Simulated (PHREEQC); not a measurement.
Part of a PHREEQC output (ion-association model, wateq4f.dat) (species under 1e-09 mol/kgw left out):

```
Initial solution 1.

-----------------------------Solution composition------------------------------

	Elements           Molality       Moles

	Ca                3.598e-03   3.598e-03
	Cl                5.481e-03   5.481e-03
	K                 7.018e-03   7.018e-03
	Mg                7.415e-04   7.415e-04
	Mn(2)             3.610e-05   3.610e-05
	Na                4.300e-03   4.300e-03
	S(6)              8.508e-03   8.508e-03

----------------------------Description of solution----------------------------

                                       pH  =   3.000
                                       pe  =   8.700
                        Activity of water  =   1.000
                 Ionic strength (mol/kgw)  =   2.869e-02
                       Mass of water (kg)  =   1.000e+00
                 Total alkalinity (eq/kg)  =  -1.553e-03
                       Temperature (°C)  =  25.00
                  Electrical balance (eq)  =  -8.729e-04
 Percent error, 100*(Cat-|An|)/(Cat+|An|)  =  -2.31
                               Iterations  =   4
                                  Total H  = 1.110140e+02
                                  Total O  = 5.554025e+01

----------------------------Distribution of species----------------------------

                                               Log       Log       Log    mole V
   Species          Molality    Activity  Molality  Activity     Gamma  cm³/mol

   H+              1.142e-03   1.000e-03    -2.942    -3.000    -0.058      0.00
   H2O             5.551e+01   9.995e-01     1.744    -0.000     0.000     18.07
Ca            3.598e-03
   Ca+2            2.601e-03   1.411e-03    -2.585    -2.851    -0.266     (0)
   CaSO4           9.909e-04   9.975e-04    -3.004    -3.001     0.003     (0)
   CaHSO4+         6.858e-06   5.844e-06    -5.164    -5.233    -0.069     (0)
Cl            5.481e-03
   Cl-             5.480e-03   4.644e-03    -2.261    -2.333    -0.072     (0)
   MnCl+           3.238e-07   2.772e-07    -6.490    -6.557    -0.068     (0)
K             7.018e-03
   K+              6.850e-03   5.805e-03    -2.164    -2.236    -0.072     (0)
   KSO4-           1.684e-04   1.445e-04    -3.774    -3.840    -0.066     (0)
Mg            7.415e-04
   Mg+2            5.097e-04   2.809e-04    -3.293    -3.552    -0.259     (0)
   MgSO4           2.318e-04   2.333e-04    -3.635    -3.632     0.003     (0)
Mn(2)         3.610e-05
   Mn+2            2.660e-05   1.465e-05    -4.575    -4.834    -0.259     (0)
   MnSO4           9.171e-06   9.232e-06    -5.038    -5.035     0.003     (0)
   MnCl+           3.238e-07   2.772e-07    -6.490    -6.557    -0.068     (0)
Na            4.300e-03
   Na+             4.225e-03   3.609e-03    -2.374    -2.443    -0.069     (0)
   NaSO4-          7.468e-05   6.409e-05    -4.127    -4.193    -0.066     (0)
S(6)          8.508e-03
   SO4-2           6.622e-03   3.544e-03    -2.179    -2.451    -0.272     (0)
   CaSO4           9.909e-04   9.975e-04    -3.004    -3.001     0.003     (0)
   HSO4-           4.040e-04   3.445e-04    -3.394    -3.463    -0.069     (0)
   MgSO4           2.318e-04   2.333e-04    -3.635    -3.632     0.003     (0)
   KSO4-           1.684e-04   1.445e-04    -3.774    -3.840    -0.066     (0)
   NaSO4-          7.468e-05   6.409e-05    -4.127    -4.193    -0.066     (0)
   MnSO4           9.171e-06   9.232e-06    -5.038    -5.035     0.003     (0)
   CaHSO4+         6.858e-06   5.844e-06    -5.164    -5.233    -0.069     (0)

------------------------------Saturation indices-------------------------------

  Phase               SI** log IAP   log K(298 K,   1 atm)

  Birnessite      -19.04     24.57   43.60  MnO2
  Brucite         -14.39      2.45   16.84  Mg(OH)2
  Epsomite         -3.86     -6.00   -2.14  MgSO4:7H2O
  Gypsum           -0.72     -5.30   -4.58  CaSO4:2H2O
  H2(g)           -23.40    -26.55   -3.15  H2
  H2O(g)           -1.51     -0.00    1.51  H2O
  Halite           -6.36     -4.78    1.58  NaCl
  Hausmannite     -34.13     26.90   61.03  Mn3O4
  Manganite       -12.47     12.87   25.34  MnOOH
  Mirabilite       -6.22     -7.34   -1.11  Na2SO4:10H2O
  MnCl2:4H2O      -12.21     -9.50    2.71  MnCl2:4H2O
  MnSO4            -9.95     -7.28    2.67  MnSO4
  Nsutite         -18.00     24.57   42.56  MnO2
  O2(g)           -36.39    -39.28   -2.89  O2
  Portlandite     -19.65      3.15   22.80  Ca(OH)2
  Pyrochroite     -14.03      1.17   15.20  Mn(OH)2
  Pyrolusite      -16.81     24.57   41.38  MnO2
  Thenardite       -7.16     -7.34   -0.18  Na2SO4

**For a gas, SI = log10(fugacity). Fugacity = pressure * phi / 1 atm.
  For ideal gases, phi = 1.
```

Problem. What share of the K does its main species hold, and what mean charge does dissolved K carry?

Solution. K+ holds 98 % of the K; over all its species the charge per K is 0.95.

Precipitation was switched off in this run. Complexes and solids missing from the database can't appear. Rows of some solids may be left out of the saturation table.
